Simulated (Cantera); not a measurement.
A perfectly stirred reactor is fed with C₂H₆ : O₂ : N₂ = 1 : 4.38 : 16.4 (molar parts), equivalence ratio 0.80, at 0.987 atm; it is adiabatic with a 625 K inlet, and is followed from long to short residence time, starting on the burning branch (τ in s: 0.056, 0.02, 0.0068, 0.0024, 0.00083, 0.00029, 0.0001, 3.5e-05, 1.2e-05).

Cantera simulation using GRI-Mech 3.0 (53 species, 325 reactions); the numbers are that mechanism's predictions, not measurements.

x: mole fraction; the columns are a selection and need not sum to one.

| τ (s) | T (K) | x C₂H₆ | x O₂ | x OH | x H₂O₂ | x NO |
|---|---|---|---|---|---|---|
| 0.056 | 2236 | 3.03e-7 | 0.0398 | 0.00508 | 9.94e-8 | 0.00164 |
| 0.020 | 2218 | 7.96e-7 | 0.0408 | 0.00580 | 1.03e-7 | 0.000865 |
| 0.0068 | 2180 | 2.10e-6 | 0.0423 | 0.00695 | 1.17e-7 | 0.000420 |
| 0.0024 | 2124 | 5.19e-6 | 0.0443 | 0.00815 | 1.51e-7 | 0.000197 |
| 0.00083 | 2051 | 1.31e-5 | 0.0468 | 0.00906 | 2.06e-7 | 9.33e-5 |
| 0.00029 | 1969 | 3.46e-5 | 0.0503 | 0.00931 | 2.89e-7 | 4.78e-5 |
| 0.00010 | 1874 | … | … | … | … | … |
| 3.5e-5 | 625 | 0.0459 | 0.201 | <1e-12 | <1e-12 | <1e-12 |
| 1.2e-5 | 625 | 0.0459 | 0.201 | <1e-12 | <1e-12 | <1e-12 |

### Question
Some entries are withheld; supply them.

### Answer

- 0.00010, x C₂H₆: 0.000112
- 0.00010, x O₂: 0.0568
- 0.00010, x OH: 0.00838
- 0.00010, x H₂O₂: 4.16e-7
- 0.00010, x NO: 2.33e-5
